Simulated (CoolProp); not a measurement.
The fluid at 283.63 K and 0.0718 MPa is throttled through a valve to 0.0327 MPa with no heat exchange. The same conditions are run with several fluids, on thermodynamics alone (safety and materials aside).

Computed with CoolProp (reference Helmholtz-energy equation of state of each fluid (c-C4F8 (RC318): Platzer 1990; R1123: Akasaka 2020; oxygen: Schmidt 1985; n-butane: Bücker 2006; chlorine: Thol 2021)). The equations of Platzer and Polt are older, rougher fits.

Rank c-C4F8 (RC318), R1123, oxygen, n-butane, chlorine by temperature change (K), highest first.

oxygen (-0.1), R1123 (-0.6), c-C4F8 (RC318) (-0.7), n-butane (-1.2), chlorine (-1.3)

| fluid | final density (kg/m³) |
|---|---|
| c-C4F8 (RC318) | 2.81 |
| R1123 | 1.14 |
| oxygen | 0.444 |
| n-butane | 0.819 |
| chlorine | 0.993 |
